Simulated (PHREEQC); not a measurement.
**Cooling-tower water**

Synthetic water in mg/kgw, 30 °C, pH 6.72, pe 8.9: Na 86.7; K 408; Ca 197; Mg 0.824; Cl 233; S(6) as SO4 85.8; Alkalinity as HCO3 962; Si as SiO2 0.342; Cd 5.25; N(5) as NO3 0.736.

Valence states are taken as typed.

Model: ion-association model, phreeqc.dat, run in PHREEQC.

Question: Give the saturation index SI = log(IAP/K) of Sylvite (KCl), SiO2(a) (SiO2), before anything precipitates. Which could form?

Answer: Sylvite -5.23; SiO2(a) -2.57. All of them are undersaturated. (pH 6.72.)

The database's cadmium carbonate complexes are estimates of doubtful size.

A positive SI says that a solid can form, not how fast.
